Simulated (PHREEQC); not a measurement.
PHREEQC input (ion-association model, wateq4f.dat):

```
SOLUTION 1
  temp 63
  units mmol/kgw
  pH 7 charge
  S(6) 18.2
  Ni 12
  Cl 560.23
  Cu(2) 280
  Na 0.23
END
```

Output:

```
Initial solution 1.

-----------------------------Solution composition------------------------------

	Elements           Molality       Moles

	Cl                5.602e-01   5.602e-01
	Cu(2)             2.800e-01   2.800e-01
	Na                2.300e-04   2.300e-04
	Ni                1.200e-02   1.200e-02
	S(6)              1.820e-02   1.820e-02

----------------------------Description of solution----------------------------

                                       pH  =   2.165      Charge balance
                                       pe  =   4.000
                        Activity of water  =   0.988
                 Ionic strength (mol/kgw)  =   5.368e-01
                       Mass of water (kg)  =   1.000e+00
                 Total alkalinity (eq/kg)  =  -1.240e-02
                       Temperature (°C)  =  63.00
                  Electrical balance (eq)  =   1.180e-10
 Percent error, 100*(Cat-|An|)/(Cat+|An|)  =   0.00
                               Iterations  =   9
                                  Total H  = 1.110248e+02
                                  Total O  = 5.557902e+01

----------------------------Distribution of species----------------------------

                                               Log       Log       Log    mole V
   Species          Molality    Activity  Molality  Activity     Gamma  cm³/mol

   H+              9.132e-03   6.841e-03    -2.039    -2.165    -0.125      0.00
   OH-             2.584e-11   1.569e-11   -10.588   -10.804    -0.217     (0)
   H2O             5.551e+01   9.881e-01     1.744    -0.005     0.000     18.35
Cl            5.602e-01
   Cl-             3.868e-01   2.393e-01    -0.413    -0.621    -0.208     (0)
   CuCl+           1.406e-01   8.806e-02    -0.852    -1.055    -0.203     (0)
   CuCl2           1.440e-02   1.629e-02    -1.842    -1.788     0.054     (0)
   NiCl+           1.879e-03   1.349e-03    -2.726    -2.870    -0.144     (0)
   NiCl2           1.036e-03   1.172e-03    -2.985    -2.931     0.054     (0)
   CuCl3-          4.013e-05   2.514e-05    -4.397    -4.600    -0.203     (0)
   CuCl4-2         3.477e-07   6.580e-08    -6.459    -7.182    -0.723     (0)
Cu(2)         2.800e-01
   CuCl+           1.406e-01   8.806e-02    -0.852    -1.055    -0.203     (0)
   Cu+2            1.176e-01   2.625e-02    -0.930    -1.581    -0.651     (0)
   CuCl2           1.440e-02   1.629e-02    -1.842    -1.788     0.054     (0)
   CuSO4           7.408e-03   8.382e-03    -2.130    -2.077     0.054     (0)
   CuCl3-          4.013e-05   2.514e-05    -4.397    -4.600    -0.203     (0)
   CuCl4-2         3.477e-07   6.580e-08    -6.459    -7.182    -0.723     (0)
   Cu2(OH)2+2      6.720e-08   1.786e-08    -7.173    -7.748    -0.575     (0)
   CuOH+           6.052e-08   3.791e-08    -7.218    -7.421    -0.203     (0)
   Cu(OH)2         1.011e-11   1.144e-11   -10.995   -10.942     0.054     (0)
   Cu(OH)3-        1.387e-22   9.958e-23   -21.858   -22.002    -0.144     (0)
   Cu(OH)4-2       1.080e-32   2.870e-33   -31.967   -32.542    -0.575     (0)
H(0)          4.186e-16
   H2              2.093e-16   2.369e-16   -15.679   -15.626     0.054     (0)
Na            2.300e-04
   Na+             2.282e-04   1.568e-04    -3.642    -3.805    -0.163     (0)
   NaSO4-          1.797e-06   1.206e-06    -5.745    -5.919    -0.173     (0)
Ni            1.200e-02
   Ni+2            8.444e-03   2.244e-03    -2.073    -2.649    -0.575     (0)
   NiCl+           1.879e-03   1.349e-03    -2.726    -2.870    -0.144     (0)
   NiCl2           1.036e-03   1.172e-03    -2.985    -2.931     0.054     (0)
   NiSO4           6.406e-04   7.249e-04    -3.193    -3.140     0.054     (0)
   Ni(SO4)2-2      1.358e-07   3.610e-08    -6.867    -7.442    -0.575     (0)
   NiOH+           6.665e-10   4.786e-10    -9.176    -9.320    -0.144     (0)
   Ni(OH)2         4.138e-18   4.683e-18   -17.383   -17.329     0.054     (0)
   Ni(OH)3-        9.421e-27   6.764e-27   -26.026   -26.170    -0.144     (0)
O(0)          0.000e+00
   O2              0.000e+00   0.000e+00   -50.316   -50.262     0.054     (0)
S(6)          1.820e-02
   CuSO4           7.408e-03   8.382e-03    -2.130    -2.077     0.054     (0)
   SO4-2           6.881e-03   1.239e-03    -2.162    -2.907    -0.744     (0)
   HSO4-           3.268e-03   2.104e-03    -2.486    -2.677    -0.191     (0)
   NiSO4           6.406e-04   7.249e-04    -3.193    -3.140     0.054     (0)
   NaSO4-          1.797e-06   1.206e-06    -5.745    -5.919    -0.173     (0)
   Ni(SO4)2-2      1.358e-07   3.610e-08    -6.867    -7.442    -0.575     (0)

------------------------------Saturation indices-------------------------------

  Phase               SI** log IAP   log K(336 K,   1 atm)

  Antlerite        -7.30      0.99    8.29  Cu3(OH)4SO4
  Atacamite        -3.10      2.70    5.79  Cu2(OH)3Cl
  Brochantite     -11.61      3.73   15.34  Cu4(OH)6SO4
  Bunsenite        -8.79      1.68   10.47  NiO
  Chalcanthite     -1.99     -4.51   -2.52  CuSO4:5H2O
  Cu(OH)2          -4.64      2.74    7.38  Cu(OH)2
  CuOCuSO4        -10.33     -1.74    8.58  CuO:CuSO4
  CuSO4            -5.99     -4.49    1.51  CuSO4
  H2(g)           -12.33    -15.63   -3.30  H2
  H2O(g)           -0.64     -0.01    0.64  H2O
  Halite           -6.08     -4.43    1.66  NaCl
  Langite          -9.79      3.72   13.51  Cu4(OH)6SO4:H2O
  Melanothallite   -5.53     -2.82    2.71  CuCl2
  Mirabilite      -11.03    -10.57    0.46  Na2SO4:10H2O
  Morenosite       -3.48     -5.59   -2.12  NiSO4:7H2O
  Ni(OH)2         -11.65      1.67   13.32  Ni(OH)2
  Ni4(OH)6SO4     -32.54     -0.54   32.00  Ni4(OH)6SO4
  O2(g)           -47.19    -50.26   -3.07  O2
  Retgersite       -3.64     -5.59   -1.95  NiSO4:6H2O
  Tenorite         -3.61      2.74    6.36  CuO
  Thenardite      -10.29    -10.52   -0.23  Na2SO4

**For a gas, SI = log10(fugacity). Fugacity = pressure * phi / 1 atm.
  For ideal gases, phi = 1.
```

No solid was allowed to form. Complexes and solids missing from the database can't appear. Constants without temperature data keep their 25 °C values here. Rows of some solids may be left out of the saturation table. The pe isn't typed and stays at its default of 4, so the indices of metals, sulfur and redox gases mean little. Solids whose constants lack an enthalpy keep their 25 °C log K in the table.
